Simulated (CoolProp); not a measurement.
A single-stage vapour-compression cycle with the fluid: evaporating at 273.15 K (dew point), condensing at 338.15 K (bubble point), superheat 5 K, subcooling 5 K, compressor efficiency 0.6, no pressure losses. The same conditions are run with several fluids, on thermodynamics alone (safety and materials aside).

The numbers come from the reference Helmholtz-energy equation of state of each fluid (n-perfluoropentane: Gao 2022; R123: Younglove 1994; R365MFC: Lemmon 2016; R1234yf: Lemmon 2022; isopentane: Lemmon 2006; R1336mzz(Z): McLinden 2020) in CoolProp.

Rank n-perfluoropentane, R123, R365MFC, R1234yf, isopentane, R1336mzz(Z) by cooling COP, highest first.

R123 (2.00), isopentane (1.93), R365MFC (1.89), R1336mzz(Z) (1.87), R1234yf (1.57), n-perfluoropentane (1.37)

```tsv
fluid	pressure ratio	discharge temperature (K)	refrigerating effect (kJ/kg)	volumetric capacity (kJ/m³)
n-perfluoropentane	10.6	338.2	39.1	149
R123	10.1	371.1	123	270
R365MFC	12.4	349.2	128	153
R1234yf	5.81	354.9	82.6	1420
isopentane	9.05	353.3	233	256
R1336mzz(Z)	11.5	351.1	110	196
```

The compression ends wet for: n-perfluoropentane.
